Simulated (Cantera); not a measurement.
Cantera with NASA thermochemical tables; ideal gases at 1 bar, condensed phases pure. Values are per mole of reaction as written; species without (g) are pure solids or liquids, kept so even where they would boil at 1 bar.

Task: Between 450 and 1250 K, where is each reaction favourable under standard conditions?
- CrO3(g) + Cr2N → Cr2O3 + CrN
- 2 H2O(g) + CrN → 2 H2(g) + NO2(g) + Cr

Result: 
- CrO3(g) + Cr2N → Cr2O3 + CrN: ΔG° is -739 kJ at 450 K and -587 kJ at 1250 K; it stays negative (K > 1). ΔH° is -818 kJ and ΔS° -185 J/K at 1250 K.
- 2 H2O(g) + CrN → 2 H2(g) + NO2(g) + Cr: ΔG° is 585 kJ at 450 K and 491 kJ at 1250 K; it stays positive (K < 1). ΔH° is 644 kJ and ΔS° 122 J/K at 1250 K.
